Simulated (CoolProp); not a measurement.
A single-stage vapour-compression cycle with the fluid: evaporating at 236.15 K (dew point), condensing at 266.15 K (bubble point), superheat 2 K, subcooling 8 K, compressor efficiency 0.65, no pressure losses. The same conditions are run with several fluids, on thermodynamics alone (safety and materials aside).

Model: reference Helmholtz-energy equation of state of each fluid (propylene: Lemmon 2013; isobutane: Bücker 2006; R507A: Lemmon 2003; R227EA: Lemmon 2016; sulfur hexafluoride: Guder 2009; R1234ze(E): Thol 2016), in CoolProp. Blends and air are pseudo-pure fits.

```
fluid                cooling COP  pressure ratio  discharge temperature (K)  refrigerating effect (kJ/kg)  volumetric capacity (kJ/m³)
-------------------  -----------  --------------  -------------------------  ----------------------------  ---------------------------
propylene                   4.78            2.94                      298.0                           379                         1360
isobutane                   4.86            3.64                      286.9                           342                          341
R507A                       4.74            3.14                      286.7                           164                         1380
R227EA                      4.77            3.95                      274.7                           118                          393
sulfur hexafluoride         4.57            2.69                      277.5                          86.1                         2690
R1234ze(E)                  4.83            3.86                      286.1                           179                          454
```
